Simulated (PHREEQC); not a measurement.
Acid mine or pickling water: an equilibrium model

Synthetic water in mg/kgw, 25 °C, pH 3.73, pe 11.1:

```json
[
 {"constituent": "Na", "mg/kgw": "84.2"},
 {"constituent": "K", "mg/kgw": "27.9"},
 {"constituent": "Ca", "mg/kgw": "27.3"},
 {"constituent": "Mg", "mg/kgw": "17.2"},
 {"constituent": "Cl", "mg/kgw": "92.8"},
 {"constituent": "S(6) as SO4", "mg/kgw": "248"},
 {"constituent": "B", "mg/kgw": "0.412"},
 {"constituent": "Zn", "mg/kgw": "0.293"},
 {"constituent": "Cd", "mg/kgw": "2.93"}
]
```

Na is adjusted to close the charge balance.
Valence states are taken as typed.

The numbers come from PHREEQC with the ion-association model, wateq4f.dat.

Give the saturation index SI = log(IAP/K) of Epsomite (MgSO4:7H2O), Gypsum (CaSO4:2H2O), before anything precipitates. Which could form?

Epsomite -4.10; Gypsum -1.67. All of them are undersaturated. (pH 3.73.)
